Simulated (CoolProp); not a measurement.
The fluid at 298.15 K and 0.0453 MPa flows at 25 m/s in a round tube of 12.7 mm bore and 45 µm roughness, fully developed (64/Re and Nu = 3.66 if laminar; Colebrook and Gnielinski if turbulent). The same conditions are run with several fluids, on thermodynamics alone (safety and materials aside).

Computed with CoolProp (reference Helmholtz-energy equation of state of each fluid (isobutane: Bücker 2006; C2F6 (R116): Lemmon 2006; CHF3 (R23): Penoncello 2003; R227EA: Lemmon 2016; R1234yf: Lemmon 2022)).

Problem. Rank isobutane, C2F6 (R116), CHF3 (R23), R227EA, R1234yf by Reynolds number, highest first.

Solution. R227EA (86100), C2F6 (R116) (57000), R1234yf (54000), isobutane (45400), CHF3 (R23) (27300)

```
fluid        Darcy friction factor  pressure drop (Pa/m)  heat-transfer coefficient (W/(m² K))  mass flow (kg/h)
-----------  ---------------------  --------------------  ------------------------------------  ----------------
isobutane                   0.0299                   789                                   191              12.3
C2F6 (R116)                 0.0294                  1830                                   206              28.9
CHF3 (R23)                  0.0312                   986                                  98.8              14.6
R227EA                      0.0288                  2230                                   268              35.9
R1234yf                     0.0295                  1530                                   191              24.0
```

Transport values come from each fluid's own correlations; those of C2F6 (R116), R227EA, R1234yf are estimates that may be off by 10 % or more.
